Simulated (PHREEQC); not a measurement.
2 g of hydrous ferric oxide (600 m²/g; 0.2 weak and 0.005 strong sites per Fe, Dzombak-Morel constants, diffuse double layer) in 1 kg of water with 0.005 mol/kgw of an inert sodium salt and 0.00021 mol NaAsO2, at 25 °C; the pH is set by adding NaOH or the inert anion's acid. The system is closed to oxygen. The system is closed to CO2. Nothing may precipitate in this run.

Base run: PHREEQC, ion-association model, wateq4f.dat. Each further column changes one thing. The table gives surface charge σ (C/m²).

| pH | base | background salt from 0.005 to 0.0005 mol/kgw | oxide from 2 to 10 g/kgw | 0.00069 mol/kgw Na2SO4 added |
|---|---|---|---|---|
| 3 | 0.303 | 0.268 | 0.334 | 0.214 |
| 4 | 0.189 | 0.129 | 0.225 | 0.137 |
| 4.5 | 0.136 | 0.082 | 0.160 | 0.097 |
| 5.5 | 0.061 | 0.030 | 0.068 | 0.040 |
| 6.5 | 0.023 | 0.010 | 0.024 | 0.016 |
| 7.5 | 0.006 | 0.002 | 0.006 | 0.006 |
| 8 | 0.001 | 0.000 | 0.001 | 0.001 |
| 9 | -0.009 | -0.004 | -0.010 | -0.011 |

The oxide is taken as insoluble; below pH 4 it would dissolve.
